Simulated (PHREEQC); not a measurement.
## Silver or lead bath (model solution)

Consider water at 25 °C with 0.0032 mol AgF, 0.00026 mol HBF4 and 0.11 mol Zn(NO3)2 per kg of water. Closed to the air; pH follows from the charge balance.

Model: ion-association model, wateq4f.dat, run in PHREEQC.

### Question
Give the saturation index SI = log(IAP/K) of ZnF2 (ZnF2), Zincite(c) (ZnO), Zn(OH)2-e (Zn(OH)2), before anything precipitates. Which could form?

### Answer
ZnF2 -5.55; Zincite(c) -5.52; Zn(OH)2-e -5.88. All of them are undersaturated. (pH 3.57.)

Real BF4- forms and hydrolyses slowly; the run takes it at equilibrium.

A positive SI says that a solid can form, not how fast.
